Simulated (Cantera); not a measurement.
A perfectly stirred reactor is fed with C2H4 : O2 : N2 = 0.0097 : 0.016 : 1 (molar parts), equivalence ratio 1.8, at 6.12 atm; it is held at 1225 K, and followed from long to short residence time.

Cantera simulation using GRI-Mech 3.0 (53 species, 325 reactions); the numbers are that mechanism's predictions, not measurements. GRI-Mech 3.0 was tuned for natural gas; its chemistry of ethylene as a main component is partial and can be far from experiment.

### Question
What does this change do: pressure from 6.12 atm to 1.00 atm?

### Answer
| quantity | before | after |
|---|---|---|
| x(C2H4) at τ = 17.0 s | 0.000302 | 0.000161 |
| x(O2) at τ = 17.0 s | 0.000119 | 0.000190 |
| x(C2H2) at τ = 17.0 s | 0.000575 | 0.000945 |
| x(NO) at τ = 17.0 s | 9.51e-11 | 1.31e-9 |
| x(CH2O) at τ = 17.0 s | 1.71e-6 | 8.97e-7 |
| x(C2H4) at τ = 0.100 s | 0.000962 | 0.000916 |
| x(O2) at τ = 0.100 s | 0.00129 | 0.00198 |
| x(C2H2) at τ = 0.100 s | 0.000309 | 0.000544 |
| x(NO) at τ = 0.100 s | 1.33e-9 | 1.89e-8 |
| x(CH2O) at τ = 0.100 s | 2.49e-5 | 1.62e-5 |

### Question
What does this change do: O2 0.016 to 0.0052 parts?

### Answer
| quantity | before | after |
|---|---|---|
| x(C2H4) at τ = 17.0 s | 0.000302 | 0.00128 |
| x(O2) at τ = 17.0 s | 0.000119 | 2.94e-5 |
| x(C2H2) at τ = 17.0 s | 0.000575 | 0.00295 |
| x(NO) at τ = 17.0 s | 9.51e-11 | 2.74e-11 |
| x(CH2O) at τ = 17.0 s | 1.71e-6 | 1.53e-6 |
| x(C2H4) at τ = 0.100 s | 0.000962 | 0.00297 |
| x(O2) at τ = 0.100 s | 0.00129 | 0.000355 |
| x(C2H2) at τ = 0.100 s | 0.000309 | 0.00197 |
| x(NO) at τ = 0.100 s | 1.33e-9 | 3.53e-10 |
| x(CH2O) at τ = 0.100 s | 2.49e-5 | 2.37e-5 |
GRI-Mech 3.0 stops at C3 and has no aromatics, soot or wall deposition, so with more carbon than oxygen in the feed, carbon stays in small species such as C2H2 where larger ones or solid carbon would form.
